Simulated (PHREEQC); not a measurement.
Arsenic or selenium liquor (model solution)

A solution holds 0.047 mol H3AsO3, 0.27 mol NH3 and 0.0051 mol Na2SO4 per kg of water, at 25 °C. Closed to the air; pH follows from the charge balance.

Equilibrium calculation in PHREEQC: ion-association model, wateq4f.dat.

Q: Give the saturation index SI = log(IAP/K) of Arsenolite (As2O3), Mirabilite (Na2SO4:10H2O), before anything precipitates. Which could form?

A: Arsenolite -3.36; Mirabilite -5.82. All of them are undersaturated. (pH 10.07.)
